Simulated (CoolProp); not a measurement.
A single-stage vapour-compression cycle with R1234yf: evaporating at 299.15 K (dew point), condensing at 319.15 K (bubble point), superheat 8 K, subcooling 8 K, compressor efficiency 0.9, no pressure losses. Each further row changes one setting.

Computed with CoolProp (reference Helmholtz-energy equation of state, Lemmon 2022).

| case | cooling COP | pressure ratio | discharge temperature (K) | refrigerating effect (kJ/kg) | volumetric capacity (kJ/m³) |
|---|---|---|---|---|---|
| as stated | 12.6 | 1.68 | 326.2 | 136 | 5050 |
| evaporating temperature 304.15 K | 17.5 | 1.47 | 326.5 | 139 | 5940 |
| condensing temperature 314.15 K | 17.3 | 1.49 | 321.4 | 143 | 5320 |
| subcooling 13 K | 13.3 | 1.68 | 326.2 | 143 | 5320 |
| superheat 18 K | 12.8 | 1.68 | 335.8 | 146 | 5150 |
| compressor efficiency 0.8 | 11.2 | 1.68 | 327.4 | 136 | 5050 |
